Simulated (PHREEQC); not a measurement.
Predominance of Mn at 25 °C: total Mn 1e-05 mol/kgw, in an inert sodium salt; pH is set by adding NaOH or an inert acid, and the ionic strength runs from 0.0011 to 0.53 mol/kgw over the map. No CO2 enters from the air. The second axis is log10 of total C(4) in mol/kgw; Mn is present as Mn(2), closed to oxygen. Solids allowed: Rhodochrosite, Pyrochroite. Others were left out.  Each point names the form that holds most of the Mn.

Equilibrium calculation in PHREEQC: ion-association model, wateq4f.dat.

Problem. At log total C(4) = -2, how does the predominant form change with pH (grid from 1 to 13, step 0.75)?

Solution. Mn+2 at pH 1 to 7; Rhodochrosite (solid) at pH 7.75 to 11.5; Pyrochroite (solid) at pH 12.25 to 13.

Problem. At log total C(4) = -6.5, how does the predominant form change with pH (grid from 1 to 13, step 0.75)?

Solution. Mn+2 at pH 1 to 10; Pyrochroite (solid) at pH 10.75 to 13.

Phases and species missing from the database can't appear, and slow reactions may keep a real system off this map.
